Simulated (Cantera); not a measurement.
A perfectly stirred reactor is fed with C2H4 : O2 : N2 = 1 : 2 : 7.52 (molar parts), equivalence ratio 1.5, at 308 Torr; it is adiabatic with a 325 K inlet, and is followed from long to short residence time, starting on the burning branch (τ in s: 0.16, 0.055, 0.018, 0.0061, 0.002, 0.00068, 0.00023, 7.6e-05, 2.6e-05).

Cantera simulation using GRI-Mech 3.0 (53 species, 325 reactions); the numbers are that mechanism's predictions, not measurements. GRI-Mech 3.0 was tuned for natural gas; its chemistry of ethylene as a main component is partial and can be far from experiment.

### Question
What does this change do: N2 7.52 to 12 parts?

### Answer
```csv
quantity,before,after
"blow-out, bracketed by the residence times tried","burning at 0.230 ms, out at 76.0 µs","burning at 0.680 ms, out at 0.230 ms"
x(C2H4) at τ = 0.160 s,2.12e-6,1.12e-5
x(O2) at τ = 0.160 s,0.000124,0.000110
x(NO) at τ = 0.160 s,0.000315,6.60e-5
x(H2) at τ = 0.160 s,0.0517,0.0416
x(CH2O) at τ = 0.160 s,4.22e-7,1.24e-6
x(C2H4) at τ = 2.00 ms,7.68e-5,0.000404
x(O2) at τ = 2.00 ms,0.00164,0.00324
x(NO) at τ = 2.00 ms,0.000305,4.77e-5
x(H2) at τ = 2.00 ms,0.0500,0.0358
x(CH2O) at τ = 2.00 ms,8.43e-6,2.44e-5
```

### Question
What does this change do: pressure from 308 Torr to 495 Torr?

### Answer
| quantity | before | after |
|---|---|---|
| blow-out, bracketed by the residence times tried | burning at 0.230 ms, out at 76.0 µs | burning at 76.0 µs, out at 26.0 µs |
| x(C2H4) at τ = 0.160 s | 2.12e-6 | 1.80e-6 |
| x(O2) at τ = 0.160 s | 0.000124 | 7.58e-5 |
| x(NO) at τ = 0.160 s | 0.000315 | 0.000277 |
| x(H2) at τ = 0.160 s | 0.0517 | 0.0518 |
| x(CH2O) at τ = 0.160 s | 4.22e-7 | 4.00e-7 |
| x(C2H4) at τ = 2.00 ms | 7.68e-5 | 5.37e-5 |
| x(O2) at τ = 2.00 ms | 0.00164 | 0.00119 |
| x(NO) at τ = 2.00 ms | 0.000305 | 0.000325 |
| x(H2) at τ = 2.00 ms | 0.0500 | 0.0503 |
| x(CH2O) at τ = 2.00 ms | 8.43e-6 | 6.52e-6 |
